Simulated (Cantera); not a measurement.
Source: NASA polynomial tables (part measured, part estimated), evaluated in Cantera. Values are per mole of reaction as written; species without (g) are pure solids or liquids, kept so even where they would boil at 1 bar. VN, VO: taken at fixed stoichiometry.

Problem. Between 300 and 1098 K, where is each reaction favourable under standard conditions?
- 2 VN + 4 O(g) = V2O3 + N2O(g)
- 2 VN + 8 H2O2(g) = 8 H2O(g) + V2O4 + 2 NO2(g)
- NO2(g) + VN = VO + N2O(g)

Solution. 
- 2 VN + 4 O(g) = V2O3 + N2O(g): ΔG° is -1579 kJ at 300 K and -1254 kJ at 1098 K; it stays negative (K > 1). ΔH° is -1703 kJ and ΔS° -409 J/K at 1098 K.
- 2 VN + 8 H2O2(g) = 8 H2O(g) + V2O4 + 2 NO2(g): ΔG° is -1812 kJ at 300 K and -1960 kJ at 1098 K; it stays negative (K > 1). ΔH° is -1754 kJ and ΔS° 187 J/K at 1098 K.
- NO2(g) + VN = VO + N2O(g): ΔG° is -162 kJ at 300 K and -152 kJ at 1098 K; it stays negative (K > 1). ΔH° is -161 kJ and ΔS° -8 J/K at 1098 K.
